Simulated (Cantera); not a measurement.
A perfectly stirred reactor is fed with 3.35 % C2H6, 18.3 % O2, 69.0 % N2, 9.37 % H2O, at 11.0 bar; it is adiabatic with a 475 K inlet, and is followed from long to short residence time, starting on the burning branch (τ in s: 0.028, 0.016, 0.009, 0.0051, 0.0029, 0.0017, 0.00095, 0.00054, 0.00031, 0.00018, 0.0001, 5.8e-05).

Model: GRI-Mech 3.0 (53 species, 325 reactions), integrated in Cantera.

x: mole fraction; the columns are a selection and need not sum to one.

```
τ (s)    T (K)   x C2H6    x O2   x H2O   x H2O2  x CH2CO   x C2H2      x H2
-------  -----  -------  ------  ------  -------  -------  -------  --------
0.028     1762  1.44e-6  0.0649   0.191  2.31e-7  2.79e-6  6.88e-6   3.04e-5
0.016     1760  2.26e-6  0.0650   0.191  2.84e-7  4.42e-6  9.71e-6   4.21e-5
0.0090    1758        ?  0.0651   0.190        ?        ?        ?         ?
0.0051    1756  5.52e-6  0.0652   0.190  4.59e-7  1.09e-5  1.80e-5   8.56e-5
0.0029    1752  8.52e-6  0.0654   0.190  5.89e-7  1.67e-5  2.35e-5  0.000123
0.0017    1746  1.29e-5  0.0657   0.190  7.49e-7  2.50e-5  2.98e-5  0.000174
0.00095   1738  2.06e-5  0.0663   0.190  9.77e-7  3.88e-5  3.81e-5  0.000255
0.00054   1724  3.34e-5  0.0671   0.189  1.28e-6  6.05e-5  4.81e-5  0.000373
0.00031   1702  5.79e-5  0.0687   0.188  1.73e-6  9.84e-5  6.12e-5  0.000558
0.00018   1633        ?  0.0738   0.186        ?        ?        ?         ?
0.00010    475   0.0335   0.183  0.0937   <1e-12   <1e-12   <1e-12    <1e-12
5.8e-5     475   0.0335   0.183  0.0937   <1e-12   <1e-12   <1e-12    <1e-12
```

Some entries are withheld; supply them.


- 0.0090, x C2H6: 3.56e-6
- 0.0090, x H2O2: 3.59e-7
- 0.0090, x CH2CO: 6.99e-6
- 0.0090, x C2H2: 1.34e-5
- 0.0090, x H2: 5.99e-5
- 0.00018, x C2H6: 0.000155
- 0.00018, x H2O2: 3.38e-6
- 0.00018, x CH2CO: 0.000234
- 0.00018, x C2H2: 8.83e-5
- 0.00018, x H2: 0.00102
